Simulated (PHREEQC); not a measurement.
PHREEQC input (ion-association model, phreeqc.dat):

```
SOLUTION 1
  temp 80
  units mmol/kgw
  pH 7 charge
  C(4) 4
END
USE solution 1
INCREMENTAL_REACTIONS true
KINETICS 1
  Quartz
    -formula SiO2
    -m0 2.2
    -parms 0.45 1
  -steps 250000 250000 250000 250000 250000 250000 250000 250000 250000 250000 250000 250000 250000 250000 250000 250000
  -cvode true
EQUILIBRIUM_PHASES 1
  CO2(g) -1.5 10
  O2(g) -0.68 10
SELECTED_OUTPUT 1
  -reset false
  -pH true
  -pe true
  -ionic_strength true
  -water true
  -kinetic_reactants Quartz
  -totals C Si C(-4) C(4)
  -molalities H+ H4SiO4 CO3-2 OH- O2 HCO3- CO2 (CO2)2 H3SiO4- H2SiO4-2
  -saturation_indices Quartz SiO2(a)
PRINT
  -reset false
END
```

Selected output (columns that matter, 16 of 16 rows; time (s) added in front):

```
time (s)	pH	mu	Si	m_H4SiO4	m_OH-	si_Quartz	si_SiO2(a)	dk_Quartz
250000	4.8681	1.3613e-05	1.4325e-06	1.4324e-06	1.912e-08	-2.5473	-3.514	-1.4325e-06
500000	4.8681	1.3613e-05	2.8609e-06	2.8608e-06	1.912e-08	-2.2469	-3.2136	-1.4284e-06
750000	4.8681	1.3613e-05	4.2853e-06	4.2851e-06	1.912e-08	-2.0714	-3.0381	-1.4244e-06
1e+06	4.8681	1.3613e-05	5.7056e-06	5.7053e-06	1.912e-08	-1.9471	-2.9138	-1.4203e-06
1.25e+06	4.8681	1.3613e-05	7.1219e-06	7.1216e-06	1.912e-08	-1.8508	-2.8175	-1.4163e-06
1.5e+06	4.8681	1.3613e-05	8.5341e-06	8.5338e-06	1.912e-08	-1.7722	-2.7389	-1.4123e-06
1.75e+06	4.8681	1.3613e-05	9.9424e-06	9.942e-06	1.912e-08	-1.7059	-2.6726	-1.4083e-06
2e+06	4.8681	1.3613e-05	1.1347e-05	1.1346e-05	1.9119e-08	-1.6485	-2.6152	-1.4043e-06
2.25e+06	4.8681	1.3613e-05	1.2747e-05	1.2746e-05	1.9119e-08	-1.598	-2.5647	-1.4003e-06
2.5e+06	4.8681	1.3613e-05	1.4143e-05	1.4143e-05	1.9119e-08	-1.5528	-2.5195	-1.3963e-06
2.75e+06	4.8681	1.3613e-05	1.5536e-05	1.5535e-05	1.9119e-08	-1.512	-2.4787	-1.3924e-06
3e+06	4.8681	1.3613e-05	1.6924e-05	1.6923e-05	1.9119e-08	-1.4749	-2.4416	-1.3884e-06
3.25e+06	4.8681	1.3613e-05	1.8309e-05	1.8308e-05	1.9119e-08	-1.4407	-2.4074	-1.3845e-06
3.5e+06	4.8681	1.3613e-05	1.9689e-05	1.9688e-05	1.9119e-08	-1.4091	-2.3758	-1.3805e-06
3.75e+06	4.8681	1.3613e-05	2.1066e-05	2.1065e-05	1.9119e-08	-1.3798	-2.3465	-1.3766e-06
4e+06	4.8681	1.3613e-05	2.2438e-05	2.2437e-05	1.9119e-08	-1.3524	-2.3191	-1.3727e-06
```

Constants without temperature data keep their 25 °C values here.
